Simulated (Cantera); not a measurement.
Input (Python, Cantera) and output of one run.

```python
import numpy as np
import cantera as ct

gas_names = """
    Electron C C+ C- CF CF+ CF2 CF2+ CF3 CF3+ CF4 CH CH+ CHF3 CH2 CH2F2 CH3 CH3F CH4 C2 C2+ C2- C2F2
    C2F4 C2H C2HF C2H2,acetylene C2H2,vinylidene C2H3,vinyl C2H4 C2H5 C2H6 C3 C3H3,propargyl C3H4,allene
    C3H4,propyne C3H4,cyclo- C3H5,allyl C3H6,propylene C3H6,cyclo- C3H7,n-propyl C3H7,i-propyl C3H8 C4
    C4H2 C4H4,1,3-cyclo- C4H6,butadiene C4H6,2-butyne C4H6,cyclo- C4H8,1-butene C4H8,cis2-buten
    C4H8,tr2-butene C4H8,isobutene C4H8,cyclo- C4H9,n-butyl C4H9,i-butyl C4H9,s-butyl C4H9,t-butyl
    C4H10,isobutane C4H10,n-butane C5 C5H6,1,3cyclo- C5H8,cyclo- C5H10,1-pentene C5H10,cyclo-
    C5H11,pentyl C5H11,t-pentyl C5H12,n-pentane C5H12,i-pentane CH3C(CH3)2CH3 C6H2 C6H5,phenyl C6H6
    C6H10,cyclo- C6H12,1-hexene C6H12,cyclo- C6H13,n-hexyl C7H7,benzyl C7H8 C7H14,1-heptene
    C7H15,n-heptyl C7H16,n-heptane C8H8,styrene C8H10,ethylbenz C8H16,1-octene C8H17,n-octyl
    C8H18,isooctane C8H18,n-octane C9H19,n-nonyl C10H8,naphthale C10H21,n-decyl C12H9,o-bipheny
    C12H10,bipheny F F+ F- F2 H H+ H- HF H2 H2+ H2- H2F2 H3F3 H4F4 H5F5 H6F6 H7F7
""".split()
cond_names = """
    C(gr) C6H6(L) C7H8(L) C8H18(L),n-octa
""".split()


def load(file, names, dense=False):
    # The tables refer to 1 bar. Condensed volumes are neglected.
    table = {s.name: s for s in ct.Species.list_from_file(file)}
    out = []
    for n in names:
        d = dict(table[n].input_data)
        d["thermo"] = dict(d["thermo"], **{"reference-pressure": 1e5})
        if dense:
            d["equation-of-state"] = {"model": "constant-volume", "density": "1e6 g/cm^3"}
        out.append(ct.Species.from_dict(d))
    return out


gas = ct.Solution(thermo="ideal-gas", species=load("nasa_gas.yaml", gas_names))
cond = {s.name: ct.Solution(thermo="fixed-stoichiometry", species=[s], name=s.name)
        for s in load("nasa_condensed.yaml", cond_names, dense=True)}
atoms = {
    'CH2F2': {'C': 1, 'H': 2, 'F': 2},
    'H2': {'H': 2},
}
top_T = {'C(gr)': 4500}  # K; cautious upper limits of use, not melting points


def equilibrate(T, P, feed):
    n = {}
    for name, mol in feed.items():
        for a, k in atoms[name].items():
            n[a] = n.get(a, 0.0) + k * mol
    gas.TPX = T, P, n
    mass = sum(n.values()) * gas.mean_molecular_weight
    gas.equilibrate("TP")
    valid = [c for c in cond.values() if c.min_temp <= T <= top_T.get(c.name, c.max_temp)]
    mix = ct.Mixture([(gas, mass / gas.mean_molecular_weight)] + [(c, 0.0) for c in valid])
    mix.T, mix.P = T, P
    mix.equilibrate("TP", solver="vcs", rtol=1e-11, max_steps=5000)
    return mix


results = []
feed = {'CH2F2': 1, 'H2': 0.074}  # mol
P = 1333.22  # Pa
for T in [3000, 3250, 3500, 3750, 4000, 4250, 4500, 4750, 5000]:
    mix = equilibrate(T, P, feed)
    results.append((T, P, feed, dict(zip(mix.species_names, mix.species_moles))))

top = {s: max(r[3][s] / sum(r[3][g] for g in gas_names) for r in results) for s in gas_names}
cols = sorted((s for s in top if top[s] > 0.0001), key=lambda s: -top[s])[:7]
seen = [c for c in cond_names if any(r[3].get(c, 0) > 1e-12 for r in results)]
print("log10 of partial pressures in bar; condensed amounts in mol")
print(f"{'T/K':>10s}" + "".join(f"{s[:9]:>10s}" for s in cols + seen))
for T, P, feed, n in results:
    ng = sum(n[g] for g in gas_names)
    print(f"{T:10.4g}" + "".join(f"{np.log10(max(n[s] / ng * P / 1e5, 1e-99)):10.3f}" for s in cols)
          + "".join(f"{n.get(c, 0):10.4g}" for c in seen))
```

Result:

```
log10 of partial pressures in bar; condensed amounts in mol
       T/K        HF         H         F         C        C3        CF        C2     C(gr)
      3000    -1.996    -2.784    -3.024    -4.295    -3.506    -3.960    -4.499    0.7763
      3250    -2.198    -2.543    -2.669    -3.517    -2.964    -3.573    -3.761         0
      3500    -2.479    -2.366    -2.441    -3.081    -3.196    -3.551    -3.592         0
      3750    -2.895    -2.288    -2.340    -2.786    -3.646    -3.711    -3.612         0
      4000    -3.361    -2.266    -2.306    -2.648    -4.401    -4.027    -3.869         0
      4250    -3.803    -2.259    -2.294    -2.606    -5.308    -4.404    -4.257         0
      4500    -4.207    -2.257    -2.289    -2.594    -6.189    -4.772    -4.652         0
      4750    -4.572    -2.256    -2.287    -2.590    -6.997    -5.110    -5.019         0
      5000    -4.902    -2.255    -2.286    -2.589    -7.732    -5.419    -5.354         0
```

Method: chemical equilibrium by Gibbs-energy minimisation in Cantera with the NASA 1993 tables (ideal gas, pure condensed phases).
